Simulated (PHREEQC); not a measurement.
Part of a PHREEQC output (ion-association model, phreeqc.dat) (species under 1e-09 mol/kgw left out):

```
Initial solution 1.

-----------------------------Solution composition------------------------------

	Elements           Molality       Moles

	Ca                3.300e-03   3.300e-03
	Cl                1.960e-02   1.960e-02
	Fe(2)             9.300e-03   9.300e-03
	S(6)              9.300e-03   9.300e-03

----------------------------Description of solution----------------------------

                                       pH  =   2.047      Charge balance
                                       pe  =   4.000
    Specific Conductance (µS/cm,  25°C)  = 6066
                        Density (g/cm³)  =   0.99895
                               Volume (L)  =   1.00331
                        Activity of water  =   0.999
                 Ionic strength (mol/kgw)  =   4.656e-02
                       Mass of water (kg)  =   1.000e+00
                 Total alkalinity (eq/kg)  =  -1.300e-02
                       Temperature (°C)  =  25.00
                  Electrical balance (eq)  =   1.628e-10
 Percent error, 100*(Cat-|An|)/(Cat+|An|)  =   0.00
                               Iterations  =   9
                                  Total H  = 1.110254e+02
                                  Total O  = 5.554342e+01

----------------------------Distribution of species----------------------------

                                               Log       Log       Log    mole V
   Species          Molality    Activity  Molality  Activity     Gamma  cm³/mol

   H+              1.048e-02   8.975e-03    -1.980    -2.047    -0.067      0.00
   H2O             5.551e+01   9.992e-01     1.744    -0.000     0.000     18.07
Ca            3.300e-03
   Ca+2            2.740e-03   1.320e-03    -2.562    -2.880    -0.317    -17.64
   CaSO4           5.222e-04   5.279e-04    -3.282    -3.277     0.005      7.50
   CaHSO4+         3.773e-05   3.114e-05    -4.423    -4.507    -0.083     (0)
Cl            1.960e-02
   Cl-             1.950e-02   1.597e-02    -1.710    -1.797    -0.087     18.25
   FeCl+           9.987e-05   8.242e-05    -4.001    -4.084    -0.083     (0)
Fe(2)         9.300e-03
   Fe+2            7.614e-03   3.739e-03    -2.118    -2.427    -0.309    -21.65
   FeSO4           1.480e-03   1.496e-03    -2.830    -2.825     0.005     18.97
   FeHSO4+         1.069e-04   8.824e-05    -3.971    -4.054    -0.083     (0)
   FeCl+           9.987e-05   8.242e-05    -4.001    -4.084    -0.083     (0)
S(6)          9.300e-03
   SO4-2           4.775e-03   2.250e-03    -2.321    -2.648    -0.327     15.21
   HSO4-           2.379e-03   1.963e-03    -2.624    -2.707    -0.083     40.45
   FeSO4           1.480e-03   1.496e-03    -2.830    -2.825     0.005     18.97
   CaSO4           5.222e-04   5.279e-04    -3.282    -3.277     0.005      7.50
   FeHSO4+         1.069e-04   8.824e-05    -3.971    -4.054    -0.083     (0)
   CaHSO4+         3.773e-05   3.114e-05    -4.423    -4.507    -0.083     (0)

------------------------------Saturation indices-------------------------------

  Phase               SI** log IAP   log K(298 K,   1 atm)

  Gypsum           -0.95     -5.53   -4.58  CaSO4:2H2O
  H2(g)           -12.14    -15.24   -3.10  H2
  H2O(g)           -1.50     -0.00    1.50  H2O
  Melanterite      -2.87     -5.08   -2.21  FeSO4:7H2O
  O2(g)           -59.00    -61.89   -2.89  O2

**For a gas, SI = log10(fugacity). Fugacity = pressure * phi / 1 atm.
  For ideal gases, phi = 1.
```

**Question.** What share of the Fe does its main species hold, and what mean charge does dissolved Fe carry?

**Answer.** Fe+2 holds 82 % of the Fe; over all its species the charge per Fe is 1.66.

No solid was allowed to form. Species that the database lacks are ignored. Rows of some solids may be left out of the saturation table. The pe isn't typed and stays at its default of 4, so the indices of metals, sulfur and redox gases mean little.
